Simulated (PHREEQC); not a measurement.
Predominance of Mn at 40 °C: total Mn 1e-06 mol/kgw, in an inert sodium salt; pH is set by adding NaOH or an inert acid, and the ionic strength runs from 0.010 to 0.44 mol/kgw over the map. No CO2 enters from the air. The second axis is log10 of total C(4) in mol/kgw; Mn is present as Mn(2), closed to oxygen. Only these solids could form: Rhodochrosite, Pyrochroite.  Each point names the form that holds most of the Mn.

Equilibrium calculation in PHREEQC: ion-association model, wateq4f.dat.

```
log total C(4) | pH from 1 to 9 in steps of 0.5
    -1 | a  a  a  a  a  a  a  a  a  a  c  c  c  b  b  b  d
  -1.5 | a  a  a  a  a  a  a  a  a  a  a  a  a  b  b  b  b
    -2 | a  a  a  a  a  a  a  a  a  a  a  a  a  a  b  b  b
  -2.5 | a  a  a  a  a  a  a  a  a  a  a  a  a  a  a  b  b
    -3 | a  a  a  a  a  a  a  a  a  a  a  a  a  a  a  a  b
  -3.5 | a  a  a  a  a  a  a  a  a  a  a  a  a  a  a  a  a
    -4 | a  a  a  a  a  a  a  a  a  a  a  a  a  a  a  a  a
  -4.5 | a  a  a  a  a  a  a  a  a  a  a  a  a  a  a  a  a
    -5 | a  a  a  a  a  a  a  a  a  a  a  a  a  a  a  a  a
  -5.5 | a  a  a  a  a  a  a  a  a  a  a  a  a  a  a  a  a
    -6 | a  a  a  a  a  a  a  a  a  a  a  a  a  a  a  a  a
  -6.5 | a  a  a  a  a  a  a  a  a  a  a  a  a  a  a  a  a
    -7 | a  a  a  a  a  a  a  a  a  a  a  a  a  a  a  a  a
```

Key: a = Mn+2, b = MnCO3 (aq), c = MnHCO3+, d = Rhodochrosite (solid).

Phases and species missing from the database can't appear, and slow reactions may keep a real system off this map. Constants without temperature data keep their 25 °C values here.
